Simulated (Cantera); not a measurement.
## Reactions in the system Cl-H-N-Ti

Cantera with NASA thermochemical tables; ideal gases at 1 bar, condensed phases pure. Values are per mole of reaction as written; species without (g) are pure solids or liquids, kept so even where they would boil at 1 bar.

2 NH4Cl + 6 TiCl3 ⇌ 8 HCl(g) + 6 TiCl2 + N2(g)

```
T (K)  ΔH° (kJ)  ΔS° (J/K)  ΔG° (kJ)  log10 K
-----  --------  ---------  --------  -------
548      1100.0     1115.0     489.0   -46.61
598      1096.3     1108.5     433.4   -37.86
648      1092.2     1102.0     378.2   -30.48
698      1087.8     1095.3     323.2   -24.19
748      1083.0     1088.7     268.6   -18.76
```
